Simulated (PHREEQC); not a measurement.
Predominance of As at 25 °C: total As 6e-05 mol/kgw, P 0.058, in an inert sodium salt; pH is set by adding NaOH or an inert acid, and the ionic strength runs from 0.18 to 0.58 mol/kgw over the map. No CO2 enters from the air. The second axis is pe, inside the stability field of water, with full redox equilibrium. The run lets Arsenolite, As_native precipitate or redissolve, and no other solid.  Each point names the form that holds most of the As.

Computed with PHREEQC (ion-association model, wateq4f.dat).

Problem. Which form predominates at each of these points? (1) pH 1, pe 15.5 (Eh 0.92 V); (2) pH 4, pe 14 (Eh 0.83 V); (3) pH 13, pe 2 (Eh 0.12 V); (4) pH 6, pe -1 (Eh -0.06 V); (5) pH 9, pe 5 (Eh 0.30 V).

Solution. (1) H3AsO4 (aq); (2) H2AsO4-; (3) AsO4-3; (4) H3AsO3 (aq); (5) HAsO4-2.

Phases and species missing from the database can't appear, and slow reactions may keep a real system off this map. H3PO4, which wateq4f.dat lacks, is added to it with the constant of phreeqc.dat.
